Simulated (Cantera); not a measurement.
Predominance diagram of Fe at 1450 K against the partial pressures of O2 and H2O (log10, bar). Source: NASA polynomial tables (part measured, part estimated), evaluated in Cantera. Candidates: Fe(γ), FeO(s), Fe(OH)2(s), Fe(OH)3(s), Fe2O3(s), Fe3O4(s). Only these pure phases compete in this equilibrium. FeO: taken at fixed stoichiometry.

```
log p(H2O) \ log p(O2)
        columns: -9, -8.3, -7.6, -6.9, -6.1, -5.4, -4.7, -4, -3.3, -2.6, -1.9, -1.1, -0.4, 0.3, 1
      0  A B B B B B B B B C C C C C C
   -0.8  A B B B B B B B B C C C C C C
   -1.6  A B B B B B B B B C C C C C C
   -2.4  A B B B B B B B B C C C C C C
   -3.1  A B B B B B B B B C C C C C C
   -3.9  A B B B B B B B B C C C C C C
   -4.7  A B B B B B B B B C C C C C C
   -5.5  A B B B B B B B B C C C C C C
   -6.3  A B B B B B B B B C C C C C C
   -7.1  A B B B B B B B B C C C C C C
   -7.9  A B B B B B B B B C C C C C C
   -8.6  A B B B B B B B B C C C C C C
   -9.4  A B B B B B B B B C C C C C C
  -10.2  A B B B B B B B B C C C C C C
    -11  A B B B B B B B B C C C C C C
```

A: FeO(s); B: Fe3O4(s); C: Fe2O3(s).
